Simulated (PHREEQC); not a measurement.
Dissolve 0.37 mol/kgw KHSO4 and 0.0035 mol/kgw SrBr2 at 55 °C. Closed to the air; pH follows from the charge balance.

Equilibrium calculation in PHREEQC: ion-association model, wateq4f.dat.

This is a speciation only: nothing precipitates in the calculation.

Predict the pH, activity of water, ionic strength.

pH 1.12; activity of water 0.986; ionic strength 0.498 mol/kgw.

In which forms is K present?

K+ 89 %, KSO4- 11 % of the K.

Examples of supersaturated solids here: Celestite. Others may be too. Complexes and solids missing from the database can't appear. Away from 25 °C the constants follow the database's enthalpies or fits; those with neither stay at their 25 °C values.
